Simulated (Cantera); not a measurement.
A freely propagating, adiabatic, planar premixed flame of CH3OH : O2 : N2 = 1 : 1.92 : 7.5 (molar parts), unburnt at 575 K and 100000 Pa; multicomponent+Soret transport, grid criteria slope 0.08 and curve 0.16, no radiation.

Detailed kinetics in Cantera: GRI-Mech 3.0 (53 species, 325 reactions). GRI-Mech 3.0 was tuned for natural gas; its chemistry of methanol as a main component is partial and can be far from experiment. Burning velocities carry a grid error of a few per cent, more on coarse grids.

x: mole fraction of selected species; z is measured from the peak of heat release.

```json
[
 {"z (mm)": "-1.12", "T (K)": "575", "u (m/s)": "0.799", "x CH3OH": "0.0959", "x O2": "0.184", "x H2O2": "8.59e-7", "x NO": "<1e-8", "x C2H": "<1e-8", "x CH2CO": "<1e-8"},
 {"z (mm)": "-0.745", "T (K)": "579", "u (m/s)": "0.806", "x CH3OH": "0.0957", "x O2": "0.183", "x H2O2": "7.67e-6", "x NO": "<1e-8", "x C2H": "<1e-8", "x CH2CO": "<1e-8"},
 {"z (mm)": "-0.559", "T (K)": "591", "u (m/s)": "0.824", "x CH3OH": "0.0952", "x O2": "0.182", "x H2O2": "2.99e-5", "x NO": "<1e-8", "x C2H": "<1e-8", "x CH2CO": "<1e-8"},
 {"z (mm)": "-0.373", "T (K)": "658", "u (m/s)": "0.923", "x CH3OH": "0.0920", "x O2": "0.176", "x H2O2": "0.000160", "x NO": "1.42e-8", "x C2H": "<1e-8", "x CH2CO": "___"},
 {"z (mm)": "-0.186", "T (K)": "960", "u (m/s)": "1.38", "x CH3OH": "0.0695", "x O2": "0.150", "x H2O2": "0.000759", "x NO": "1.60e-7", "x C2H": "<1e-8", "x CH2CO": "___"},
 {"z (mm)": "-0.0931", "T (K)": "1282", "u (m/s)": "1.88", "x CH3OH": "0.0381", "x O2": "0.119", "x H2O2": "0.00108", "x NO": "5.62e-7", "x C2H": "<1e-8", "x CH2CO": "___"},
 {"z (mm)": "0", "T (K)": "1641", "u (m/s)": "2.46", "x CH3OH": "0.00436", "x O2": "0.0839", "x H2O2": "8.94e-5", "x NO": "1.45e-6", "x C2H": "<1e-8", "x CH2CO": "___"},
 {"z (mm)": "0.0931", "T (K)": "1762", "u (m/s)": "2.64", "x CH3OH": "1.88e-5", "x O2": "0.0638", "x H2O2": "6.34e-7", "x NO": "2.50e-6", "x C2H": "<1e-8", "x CH2CO": "___"},
 {"z (mm)": "0.186", "T (K)": "1815", "u (m/s)": "2.71", "x CH3OH": "3.31e-8", "x O2": "0.0550", "x H2O2": "5.31e-7", "x NO": "3.69e-6", "x C2H": "<1e-8", "x CH2CO": "<1e-8"},
 {"z (mm)": "0.373", "T (K)": "1890", "u (m/s)": "2.80", "x CH3OH": "<1e-8", "x O2": "0.0488", "x H2O2": "4.11e-7", "x NO": "6.02e-6", "x C2H": "<1e-8", "x CH2CO": "<1e-8"},
 {"z (mm)": "0.745", "T (K)": "1977", "u (m/s)": "2.91", "x CH3OH": "<1e-8", "x O2": "0.0448", "x H2O2": "2.82e-7", "x NO": "9.95e-6", "x C2H": "<1e-8", "x CH2CO": "<1e-8"},
 {"z (mm)": "1.49", "T (K)": "2058", "u (m/s)": "3.02", "x CH3OH": "<1e-8", "x O2": "0.0420", "x H2O2": "1.87e-7", "x NO": "1.61e-5", "x C2H": "<1e-8", "x CH2CO": "<1e-8"},
 {"z (mm)": "2.98", "T (K)": "2116", "u (m/s)": "3.09", "x CH3OH": "<1e-8", "x O2": "0.0400", "x H2O2": "1.33e-7", "x NO": "2.50e-5", "x C2H": "<1e-8", "x CH2CO": "<1e-8"}
]
```

### Question
Some entries are withheld; supply them.

### Answer

- -0.373, x CH2CO: 3.25e-8
- -0.186, x CH2CO: 3.00e-7
- -0.0931, x CH2CO: 7.49e-7
- 0, x CH2CO: 1.34e-6
- 0.0931, x CH2CO: 1.81e-7
